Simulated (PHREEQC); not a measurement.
0.22 mol of Quartz (SiO2) reacts with 1 kg of water at 25 °C by the database's rate law, with 2.3 m² per mol, salt factor 1. Oxygen alone is held at its pressure in air (log pO2 = -0.68). No CO2 enters from the air. Precipitation was switched off in this run.

The numbers come from PHREEQC with the ion-association model, phreeqc.dat.

```csv
time (s),pH,dissolved Si (mol/kgw),SI of Quartz
2.50e7,7.00,2.57e-7,-2.61
5.00e7,7.00,5.12e-7,-2.31
7.50e7,6.99,7.68e-7,-2.14
1.25e8,6.99,1.28e-6,-1.91
1.50e8,6.99,1.53e-6,-1.84
1.75e8,6.99,1.78e-6,-1.77
2.25e8,6.99,2.29e-6,-1.66
2.50e8,6.99,2.54e-6,-1.62
2.75e8,6.99,2.79e-6,-1.57
3.00e8,6.99,3.04e-6,-1.54
3.25e8,6.99,3.29e-6,-1.50
3.75e8,6.99,3.78e-6,-1.44
4.00e8,6.99,4.03e-6,-1.42
```

Complexes and solids missing from the database can't appear.
